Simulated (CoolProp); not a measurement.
The fluid at 293.15 K and 11 MPa is throttled through a valve to 6.69 MPa with no heat exchange. The same conditions are run with several fluids, on thermodynamics alone (safety and materials aside).

The numbers come from the reference Helmholtz-energy equation of state of each fluid (propylene: Lemmon 2013; dodecamethylcyclohexasiloxane (D6): Colonna 2008; R1234ze(E): Thol 2016; C3F8 (R218): Lemmon 2006; CHF3 (R23): Penoncello 2003) in CoolProp.

```csv
fluid,temperature change (K),final density (kg/m³)
propylene,___,___
dodecamethylcyclohexasiloxane (D6),+1.9,___
R1234ze(E),___,___
C3F8 (R218),+0.5,___
CHF3 (R23),___,970
```

Problem. What belongs in the gaps?

Solution. 
- propylene, temperature change (K): +0.8
- propylene, final density (kg/m³): 529
- dodecamethylcyclohexasiloxane (D6), final density (kg/m³): 987
- R1234ze(E), temperature change (K): +0.9
- R1234ze(E), final density (kg/m³): 1200
- C3F8 (R218), final density (kg/m³): 1420
- CHF3 (R23), temperature change (K): -2.9
